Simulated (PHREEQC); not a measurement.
A made-up water analysis in mmol/kgw, 25 °C, pH 6.39, pe -0.3:

```csv
constituent,mmol/kgw
Na,3.8
K,2.09
Ca,2.4
Mg,1.15
Cl,5.96
S(6),1.97
Alkalinity (meq/kgw),3.32
Ba,0.00489
Br,0.0286
```

Valence states are taken as typed.

Computed with PHREEQC (ion-association model, phreeqc.dat).

* **ionic strength**: 0.0170 mol/kgw
* **specific conductance**: 1380 µS/cm
* **charge-balance error**: -1.0 %

| species | molality | activity | log γ |
|---|---|---|---|
| Cl- | 0.00596 | 0.00522 | -0.057 |
| Na+ | 0.00378 | 0.00333 | -0.055 |
| HCO3- | 0.00324 | 0.00286 | -0.054 |
| CO2 | 0.00261 | 0.00262 | 0.002 |
| Ca+2 | 0.00213 | 0.00129 | -0.216 |
| K+ | 0.00208 | 0.00182 | -0.058 |
| SO4-2 | 0.00158 | 0.000954 | -0.220 |
| Mg+2 | 0.000991 | 0.000608 | -0.212 |
| CaSO4 | 0.000219 | 0.000219 | 0.002 |
| MgSO4 | 0.000136 | 0.000136 | 0.002 |
| CaHCO3+ | 5.32e-5 | 4.71e-5 | -0.053 |
| Br- | 2.86e-5 | 2.50e-5 | -0.059 |
| MgHCO3+ | 2.32e-5 | 2.03e-5 | -0.057 |
| NaSO4- | 1.80e-5 | 1.59e-5 | -0.054 |
| KSO4- | 1.38e-5 | 1.22e-5 | -0.054 |

Precipitation was switched off in this run. Saturation is exceeded, for instance for Barite; the values hold only as long as no solid forms.
